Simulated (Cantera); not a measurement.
A Cantera script and what it prints.

```python
import numpy as np
import cantera as ct

gas_names = """
    O2 NO N NO2 CrO3
""".split()
cond_names = """
    CrN(s) Cr2O3(s) Cr2O3(L) Cr2N(s) Cr(cr) Cr(L)
""".split()


# ... load() reads the species with a 1 bar reference pressure and builds the phases ...
species = {s.name: s for s in load("nasa_gas.yaml", gas_names) + load("nasa_condensed.yaml", cond_names)}
# Each term lists the table entries of one substance; the one whose range holds T is used.
reactions = {
    '5 O2(g) + 4 CrN = 4 NO(g) + 2 Cr2O3':
        [(-5, ['O2']), (-4, ['CrN(s)']), (4, ['NO']), (2, ['Cr2O3(s)', 'Cr2O3(L)'])],
    'Cr2N = N(g) + 2 Cr':
        [(-1, ['Cr2N(s)']), (1, ['N']), (2, ['Cr(cr)', 'Cr(L)'])],
    'Cr + 3 NO2(g) = CrO3(g) + 3 NO(g)':
        [(-1, ['Cr(cr)', 'Cr(L)']), (-3, ['NO2']), (1, ['CrO3']), (3, ['NO'])],
}


def pick(names, T):
    return next(species[n] for n in names if species[n].thermo.min_temp <= T <= species[n].thermo.max_temp)


results = []
for label, terms in reactions.items():
    print(label)
    print("     T/K   dH/kJ  dS/(J/K)   dG/kJ   log10 K")
    for T in [600, 650, 700, 750, 800, 850, 900, 950]:
        used = [(nu, pick(names, T)) for nu, names in terms]
        dH = sum(nu * s.thermo.h(T) for nu, s in used) / 1e6
        dS = sum(nu * s.thermo.s(T) for nu, s in used) / 1e3
        dG = dH - T * dS / 1e3
        logK = -dG * 1e6 / (ct.gas_constant * T * np.log(10))
        results.append((label, T, dH, dS, dG, logK, [s.name for _, s in used]))
        print(f"{T:8g} {dH:8.1f} {dS:8.1f} {dG:8.1f} {logK:8.2f}")
```

Output:

```
5 O2(g) + 4 CrN = 4 NO(g) + 2 Cr2O3
     T/K   dH/kJ  dS/(J/K)   dG/kJ   log10 K
     600  -1435.2   -170.1  -1333.2   116.06
     650  -1435.0   -169.8  -1324.7   106.45
     700  -1434.8   -169.5  -1316.2    98.21
     750  -1434.6   -169.1  -1307.7    91.08
     800  -1434.3   -168.8  -1299.3    84.83
     850  -1434.1   -168.6  -1290.8    79.32
     900  -1433.9   -168.3  -1282.4    74.43
     950  -1433.7   -168.2  -1274.0    70.05
Cr2N = N(g) + 2 Cr
     T/K   dH/kJ  dS/(J/K)   dG/kJ   log10 K
     600    597.6    134.5    517.0   -45.00
     650    597.4    134.2    510.2   -41.00
     700    597.2    133.9    503.5   -37.57
     750    597.0    133.6    496.9   -34.60
     800    596.8    133.2    490.2   -32.00
     850    596.5    132.9    483.5   -29.71
     900    596.2    132.6    476.9   -27.68
     950    595.9    132.3    470.3   -25.86
Cr + 3 NO2(g) = CrO3(g) + 3 NO(g)
     T/K   dH/kJ  dS/(J/K)   dG/kJ   log10 K
     600   -120.1    158.3   -215.1    18.73
     650   -120.2    158.2   -223.0    17.92
     700   -120.3    158.0   -230.9    17.23
     750   -120.5    157.7   -238.8    16.63
     800   -120.8    157.4   -246.7    16.11
     850   -121.1    157.0   -254.6    15.64
     900   -121.5    156.6   -262.4    15.23
     950   -121.9    156.2   -270.2    14.86
```

Standard-state values (1 bar) from the NASA 1993 polynomials, evaluated with Cantera. Condensed species are held in their standard states even where they would react or evaporate.
